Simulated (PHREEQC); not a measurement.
Synthetic water in mg/L, 20 °C, pH 6.97, pe 11.6:

```json
[
 {"constituent": "Na", "mg/L": "1.5"},
 {"constituent": "K", "mg/L": "0.0181"},
 {"constituent": "Ca", "mg/L": "0.203"},
 {"constituent": "Mg", "mg/L": "0.622"},
 {"constituent": "Cl", "mg/L": "2.96"},
 {"constituent": "S(6) as SO4", "mg/L": "0.46"},
 {"constituent": "Alkalinity as HCO3", "mg/L": "2.17"},
 {"constituent": "Cd", "mg/L": "0.015"},
 {"constituent": "Ba", "mg/L": "0.29"}
]
```

Valence states are taken as typed.

Equilibrium calculation in PHREEQC: ion-association model, phreeqc.dat.

Each row changes one thing in this solution. Precipitation was switched off in this run.

```json
[
 {"case": "as made", "HCO3- (mol/kgw)": "3.56e-5", "CO2 (mol/kgw)": "9.05e-6", "MgSO4 (mol/kgw)": "2.22e-8", "CO3-2 (mol/kgw)": "1.46e-8", "MgHCO3+ (mol/kgw)": "9.83e-9", "BaSO4 (mol/kgw)": "4.46e-9", "SI of Barite (BaSO4)": "-1.16", "SI of Otavite (CdCO3)": "-2.67"},
 {"case": "all concentrations times 3 at the same typed pH", "HCO3- (mol/kgw)": "0.000107", "CO2 (mol/kgw)": "2.68e-5", "MgSO4 (mol/kgw)": "1.82e-7", "CO3-2 (mol/kgw)": "4.51e-8", "MgHCO3+ (mol/kgw)": "8.48e-8", "BaSO4 (mol/kgw)": "3.63e-8", "SI of Barite (BaSO4)": "-0.25", "SI of Otavite (CdCO3)": "-1.74"},
 {"case": "pH from 6.97 to 7.97 at the same alkalinity", "HCO3- (mol/kgw)": "3.46e-5", "CO2 (mol/kgw)": "8.80e-7", "MgSO4 (mol/kgw)": "2.22e-8", "CO3-2 (mol/kgw)": "1.42e-7", "MgHCO3+ (mol/kgw)": "9.56e-9", "BaSO4 (mol/kgw)": "4.46e-9", "SI of Barite (BaSO4)": "-1.16", "SI of Otavite (CdCO3)": "-1.68"},
 {"case": "Alkalinity from 2.17 to 6.51 mg/L", "HCO3- (mol/kgw)": "0.000107", "CO2 (mol/kgw)": "2.71e-5", "MgSO4 (mol/kgw)": "2.19e-8", "CO3-2 (mol/kgw)": "4.40e-8", "MgHCO3+ (mol/kgw)": "2.93e-8", "BaSO4 (mol/kgw)": "4.41e-9", "SI of Barite (BaSO4)": "-1.16", "SI of Otavite (CdCO3)": "-2.19"},
 {"case": "temperature from 20 to 10 °C at the same typed pH", "HCO3- (mol/kgw)": "3.56e-5", "CO2 (mol/kgw)": "1.09e-5", "MgSO4 (mol/kgw)": "1.69e-8", "CO3-2 (mol/kgw)": "1.13e-8", "MgHCO3+ (mol/kgw)": "9.64e-9", "BaSO4 (mol/kgw)": "4.48e-9", "SI of Barite (BaSO4)": "-1.05", "SI of Otavite (CdCO3)": "-2.78"}
]
```

Away from 25 °C the constants follow the database's enthalpies or fits; those with neither stay at their 25 °C values.
